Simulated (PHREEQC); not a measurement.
PHREEQC input (ion-association model, wateq4f.dat):

```
SOLUTION 1
  temp 80
  units mmol/kgw
  pH 7 charge
  As(5) 5.6
  Na 11.2
  Cl 11
END
```

Output (species under 1e-08 mol/kgw left out):

```
Initial solution 1.

-----------------------------Solution composition------------------------------

	Elements           Molality       Moles

	As(5)             5.600e-03   5.600e-03
	Cl                1.100e-02   1.100e-02
	Na                1.120e-02   1.120e-02

----------------------------Description of solution----------------------------

                                       pH  =   2.568      Charge balance
                                       pe  =   4.000
                        Activity of water  =   0.999
                 Ionic strength (mol/kgw)  =   1.423e-02
                       Mass of water (kg)  =   1.000e+00
                 Total alkalinity (eq/kg)  =  -5.400e-03
                       Temperature (°C)  =  80.00
                  Electrical balance (eq)  =   1.838e-11
 Percent error, 100*(Cat-|An|)/(Cat+|An|)  =   0.00
                               Iterations  =   9
                                  Total H  = 1.110290e+02
                                  Total O  = 5.552862e+01

----------------------------Distribution of species----------------------------

                                               Log       Log       Log    mole V
   Species          Molality    Activity  Molality  Activity     Gamma  cm³/mol

   H+              3.033e-03   2.703e-03    -2.518    -2.568    -0.050      0.00
   H2O             5.551e+01   9.995e-01     1.744    -0.000     0.000     18.54
As(5)         5.600e-03
   H2AsO4-         3.232e-03   2.825e-03    -2.490    -2.549    -0.058     (0)
   H3AsO4          2.367e-03   2.375e-03    -2.626    -2.624     0.001     (0)
   HAsO4-2         1.517e-07   8.853e-08    -6.819    -7.053    -0.234     (0)
Cl            1.100e-02
   Cl-             1.100e-02   9.592e-03    -1.959    -2.018    -0.059     (0)
Na            1.120e-02
   Na+             1.120e-02   9.809e-03    -1.951    -2.008    -0.058     (0)

------------------------------Saturation indices-------------------------------

  Phase               SI** log IAP   log K(353 K,   1 atm)

  As2O5(cr)       -12.61     -5.25    7.37  As2O5
  H2(g)           -13.14    -16.49   -3.35  H2
  H2O(g)           -0.31     -0.00    0.31  H2O
  Halite           -5.71     -4.03    1.69  NaCl
  O2(g)           -41.32    -44.42   -3.11  O2

**For a gas, SI = log10(fugacity). Fugacity = pressure * phi / 1 atm.
  For ideal gases, phi = 1.
```

This is a speciation only: nothing precipitates in the calculation. Species that the database lacks are ignored. At this temperature some constants are extrapolated from 25 °C, and those without enthalpy data are left unchanged. Rows of some solids may be left out of the saturation table. The pe isn't typed and stays at its default of 4, so the indices of metals, sulfur and redox gases mean little. Solids whose constants lack an enthalpy keep their 25 °C log K in the table.
